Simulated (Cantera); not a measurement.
What does this Cantera script print?

```python
import numpy as np
import cantera as ct

gas_names = [...]  # 95 gases of nasa_gas.yaml made of C, F, H
cond_names = """
    C(gr) C6H6(L) C7H8(L) C8H18(L),n-octa
""".split()


# ... load() reads the species with a 1 bar reference pressure and builds the phases ...
atoms = {
    'C2F6': {'C': 2, 'F': 6},
    'H2': {'H': 2},
}
top_T = {'C(gr)': 4500}  # K; cautious upper limits of use, not melting points


# ... equilibrate(T, P, feed) seeds the gas with the atoms and calls Mixture.equilibrate('TP', solver="vcs", rtol=1e-11, max_steps=5000) ...
results = []
feed = {'C2F6': 1, 'H2': 0.36}  # mol
T = 3098.15  # K
P = 10000  # Pa
mix = equilibrate(T, P, feed)
results.append((T, P, feed, dict(zip(mix.species_names, mix.species_moles))))
print(gas.report(threshold=1e-05))
for i in range(1, mix.n_phases):
    print(f"{mix.phase(i).name:16s} {mix.phase_moles(i):12.5e} mol")
```

Output:

```
       temperature   3098.2 K
          pressure   10000 Pa
           density   0.0096585 kg/m^3
  mean mol. weight   24.88 kg/kmol
   phase of matter   gas

                          1 kg             1 kmol
                     ---------------   ---------------
          enthalpy        3.9773e+06        9.8954e+07  J
   internal energy        2.9419e+06        7.3194e+07  J
           entropy             11016        2.7407e+05  J/K
    Gibbs function       -3.0151e+07       -7.5014e+08  J
 heat capacity c_p            1221.2             30383  J/K
 heat capacity c_v            887.02             22069  J/K

                      mass frac. Y      mole frac. X     chem. pot. / RT
                     ---------------   ---------------   ---------------
                 C        0.00060418         0.0012515           -3.7792
                CF           0.10871          0.087222           -26.328
               CF2           0.29168           0.14512           -48.876
               CF3         0.0023486        0.00084675           -71.424
               CF4        0.00056613        0.00016005           -93.972
                C2        0.00085816         0.0008888           -7.5585
              C2F2        0.00026588        0.00010666           -52.655
               C2H        1.1679e-05        1.1609e-05           -26.025
                C3          0.012427         0.0085808           -11.338
                C4        7.3512e-05        3.8068e-05           -15.117
                C5        0.00050555        0.00020944           -18.896
                 F            0.4729           0.61929           -22.548
                 H        2.9155e-05        0.00071961           -18.467
                HF           0.10899           0.13554           -41.015
     [  +81 minor]         2.611e-05         1.614e-05

C(gr)             6.07521e-01 mol
```

Cantera equilibrium calculation (NASA polynomials, part measured and part estimated; ideal gas, pure solids and liquids). The feed counts by its element totals alone.
